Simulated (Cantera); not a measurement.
## Premixed flame

A freely propagating, adiabatic, planar premixed flame of C2H4 : O2 : N2 = 1 : 3.12 : 12.8 (molar parts), equivalence ratio 0.96, unburnt at 700 K and 13300 Pa; mixture-averaged transport, grid criteria slope 0.08 and curve 0.16, no radiation.

Model: GRI-Mech 3.0 (53 species, 325 reactions), integrated in Cantera. GRI-Mech 3.0 was tuned for natural gas; its chemistry of ethylene as a main component is partial and can be far from experiment. Burning velocities carry a grid error of a few per cent, more on coarse grids.

```csv
z (mm),T (K),u (m/s),x C2H4,x O2,x N2O,x CH4,x NO,x HO2
-5.34,700,3.70,0.0591,0.184,<1e-8,<1e-8,<1e-8,1.01e-7
-3.56,700,3.70,0.0591,0.184,<1e-8,1.06e-7,<1e-8,1.90e-6
-2.67,701,3.71,0.0590,0.184,<1e-8,8.25e-7,<1e-8,1.40e-5
-1.78,707,3.75,0.0587,0.183,<1e-8,1.14e-5,<1e-8,0.000117
-0.890,895,4.82,0.0507,0.166,<1e-8,0.000293,1.08e-7,0.000536
-0.445,1252,6.87,0.0316,0.132,<1e-8,0.000559,6.56e-7,0.000634
0,1638,9.15,0.00909,0.0904,<1e-8,0.000390,2.64e-6,0.000266
0.445,1847,10.4,0.000869,0.0617,1.03e-8,9.60e-5,6.38e-6,4.18e-5
0.890,1898,10.7,3.18e-5,0.0483,1.51e-8,1.06e-5,9.58e-6,4.13e-6
1.78,1920,10.8,2.01e-8,0.0393,1.83e-8,5.65e-8,1.24e-5,1.27e-6
3.56,1941,10.9,<1e-8,0.0348,1.74e-8,<1e-8,1.47e-5,1.11e-6
7.12,1963,11.0,<1e-8,0.0330,1.71e-8,<1e-8,1.89e-5,1.04e-6
14.2,1995,11.1,<1e-8,0.0322,1.77e-8,<1e-8,2.77e-5,9.74e-7
```
x: mole fraction of selected species; z is measured from the peak of heat release.

- laminar burning velocity: 370 cm/s
- thermal thickness: 1.78 mm
- peak x(CH4): 0.000566
- peak x(HO2): 0.000654
- grid points: 180
